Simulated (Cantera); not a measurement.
Input: 1 mol C2H6, 0.023 mol O2, 11 mol N2, at 0.100 bar.

Cantera equilibrium calculation (NASA polynomials, part measured and part estimated; ideal gas, pure solids and liquids). Candidate condensed phases: C, C6H6, C7H8, C8H18, H2O; 136 gas species. Kinetics and transport are ignored. All values below are at 2023 K.

Base state: N2 0.779, H2 0.208, HCN 0.00649, CO 0.00327, H 0.00274, HNC 0.000385, C2H2 (acetylene) 0.000186 (mole fractions); condensed: C(graphite).

Task: What changes in the equilibrium state with this change: O2 from 0.023 to 0.087 mol?

Result: 
| species | before | after |
|---|---|---|
| N2 | 0.779 | 0.772 |
| H2 | 0.208 | 0.206 |
| CO | 0.00327 | 0.0123 |
| C2H2 (acetylene) | 0.000186 | 0.000184 |
| HCN | 0.00649 | 0.00644 |
| C(graphite), mol | 1.85 | 1.72 |

Task: What changes in the equilibrium state with this change: C2H6 replaced by CH4?

Result: 
```json
[
 {"species": "N2", "before": "0.779", "after": "0.839"},
 {"species": "H2", "before": "0.208", "after": "0.149"},
 {"species": "HCN", "before": "0.00649", "after": "0.00570"},
 {"species": "C2H2 (acetylene)", "before": "0.000186", "after": "0.000133"},
 {"species": "H", "before": "0.00274", "after": "0.00232"},
 {"species": "HNC", "before": "0.000385", "after": "0.000337"},
 {"species": "CO", "before": "0.00327", "after": "0.00352"},
 {"species": "C(graphite), mol", "before": "1.85", "after": "0.872"}
]
```
